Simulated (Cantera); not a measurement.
**Adiabatic ignition**

An adiabatic, constant-pressure homogeneous reactor starts with 5.52 % CH₄, 1.65 % C₂H₆, 19.1 % O₂, 71.7 % N₂, 1.99 % H₂O, at 1598 K and 12.8 atm.

Computed with Cantera and GRI-Mech 3.0 (53 species, 325 reactions). The pressure lies above the range GRI-Mech 3.0 was tuned for (to about 10 atm).

```json
[
 {"t (s)": "4.00e-6", "T (K)": "1601", "x CH₄": "0.0537", "x C₂H₆": "0.0145", "x O₂": "0.189", "x HO₂": "0.000260", "x H₂O₂": "2.19e-5", "x CH₂O": "0.000880", "x NO₂": "<1e-12"},
 {"t (s)": "9.16e-6", "T (K)": "1712", "x CH₄": "0.0407", "x C₂H₆": "0.00498", "x O₂": "0.168", "x HO₂": "0.000636", "x H₂O₂": "5.86e-5", "x CH₂O": "0.00425", "x NO₂": "1.32e-10"},
 {"t (s)": "2.10e-5", "T (K)": "2899", "x CH₄": "<1e-12", "x C₂H₆": "<1e-12", "x O₂": "0.0319", "x HO₂": "2.04e-5", "x H₂O₂": "1.48e-6", "x CH₂O": "9.67e-10", "x NO₂": "6.27e-7"},
 {"t (s)": "4.80e-5", "T (K)": "2902", "x CH₄": "<1e-12", "x C₂H₆": "<1e-12", "x O₂": "0.0308", "x HO₂": "1.98e-5", "x H₂O₂": "1.47e-6", "x CH₂O": "9.48e-10", "x NO₂": "2.37e-6"},
 {"t (s)": "0.000110", "T (K)": "2896", "x CH₄": "<1e-12", "x C₂H₆": "<1e-12", "x O₂": "0.0292", "x HO₂": "1.88e-5", "x H₂O₂": "1.42e-6", "x CH₂O": "9.58e-10", "x NO₂": "5.45e-6"},
 {"t (s)": "0.000252", "T (K)": "2889", "x CH₄": "<1e-12", "x C₂H₆": "<1e-12", "x O₂": "0.0272", "x HO₂": "1.76e-5", "x H₂O₂": "1.36e-6", "x CH₂O": "9.71e-10", "x NO₂": "9.01e-6"},
 {"t (s)": "0.000577", "T (K)": "2885", "x CH₄": "<1e-12", "x C₂H₆": "<1e-12", "x O₂": "0.0262", "x HO₂": "1.70e-5", "x H₂O₂": "1.32e-6", "x CH₂O": "9.79e-10", "x NO₂": "1.07e-5"},
 {"t (s)": "0.00132", "T (K)": "2885", "x CH₄": "<1e-12", "x C₂H₆": "<1e-12", "x O₂": "0.0262", "x HO₂": "1.70e-5", "x H₂O₂": "1.32e-6", "x CH₂O": "9.80e-10", "x NO₂": "1.09e-5"},
 {"t (s)": "0.00303", "T (K)": "2885", "x CH₄": "<1e-12", "x C₂H₆": "<1e-12", "x O₂": "0.0262", "x HO₂": "1.70e-5", "x H₂O₂": "1.32e-6", "x CH₂O": "9.80e-10", "x NO₂": "1.09e-5"},
 {"t (s)": "0.00693", "T (K)": "2885", "x CH₄": "<1e-12", "x C₂H₆": "<1e-12", "x O₂": "0.0262", "x HO₂": "1.70e-5", "x H₂O₂": "1.32e-6", "x CH₂O": "9.80e-10", "x NO₂": "1.09e-5"},
 {"t (s)": "0.0159", "T (K)": "2885", "x CH₄": "<1e-12", "x C₂H₆": "<1e-12", "x O₂": "0.0262", "x HO₂": "1.70e-5", "x H₂O₂": "1.32e-6", "x CH₂O": "9.80e-10", "x NO₂": "1.09e-5"},
 {"t (s)": "0.0364", "T (K)": "2885", "x CH₄": "<1e-12", "x C₂H₆": "<1e-12", "x O₂": "0.0262", "x HO₂": "1.70e-5", "x H₂O₂": "1.32e-6", "x CH₂O": "9.80e-10", "x NO₂": "1.09e-5"},
 {"t (s)": "0.0833", "T (K)": "2885", "x CH₄": "<1e-12", "x C₂H₆": "<1e-12", "x O₂": "0.0262", "x HO₂": "1.70e-5", "x H₂O₂": "1.32e-6", "x CH₂O": "9.80e-10", "x NO₂": "1.09e-5"},
 {"t (s)": "0.191", "T (K)": "2885", "x CH₄": "<1e-12", "x C₂H₆": "<1e-12", "x O₂": "0.0262", "x HO₂": "1.70e-5", "x H₂O₂": "1.32e-6", "x CH₂O": "9.80e-10", "x NO₂": "1.09e-5"},
 {"t (s)": "0.437", "T (K)": "2885", "x CH₄": "<1e-12", "x C₂H₆": "<1e-12", "x O₂": "0.0262", "x HO₂": "1.70e-5", "x H₂O₂": "1.32e-6", "x CH₂O": "9.80e-10", "x NO₂": "1.09e-5"},
 {"t (s)": "1.00", "T (K)": "2885", "x CH₄": "<1e-12", "x C₂H₆": "<1e-12", "x O₂": "0.0262", "x HO₂": "1.70e-5", "x H₂O₂": "1.32e-6", "x CH₂O": "9.80e-10", "x NO₂": "1.09e-5"}
]
```
x: mole fraction; the columns are a selection and need not sum to one.

```yaml
time_of_steepest_temperature_rise: 12.0 µs
temperature at 1.00 s: 2885 K
equilibrium_temperature: 2885 K
x(CH₄) at 1.00 s: <1e-12 (gas-phase equilibrium <1e-12)
x(C₂H₆) at 1.00 s: <1e-12 (gas-phase equilibrium <1e-12)
x(O₂) at 1.00 s: 0.0262 (gas-phase equilibrium 0.0262)
```
